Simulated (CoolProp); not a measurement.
A single-stage vapour-compression cycle with the fluid: evaporating at 325.15 K (dew point), condensing at 349.15 K (bubble point), superheat 0 K, subcooling 5 K, compressor efficiency 0.85, no pressure losses. The same conditions are run with several fluids, on thermodynamics alone (safety and materials aside).

Model: reference Helmholtz-energy equation of state of each fluid (diethyl ether: Thol 2014; R407C: Lemmon 2003; R142b: Lemmon 2006; acetone: Lemmon 2006; R365MFC: Lemmon 2016; R141b: Lemmon 2006), in CoolProp. Blends and air are pseudo-pure fits.

Problem. Rank diethyl ether, R407C, R142b, acetone, R365MFC, R141b by cooling COP, highest first.

Solution. acetone (11.1), R141b (10.9), diethyl ether (10.7), R365MFC (10.6), R142b (10.3), R407C (7.24)

```tsv
fluid	pressure ratio	discharge temperature (K)	refrigerating effect (kJ/kg)	volumetric capacity (kJ/m³)
diethyl ether	1.99	349.1	295	1580
R407C	1.85	362.0	111	10700
R142b	1.76	350.9	155	4900
acetone	2.18	358.0	463	919
R365MFC	2.07	349.1	155	1370
R141b	1.96	350.5	190	1700
```

The compression ends wet for: diethyl ether; R365MFC.
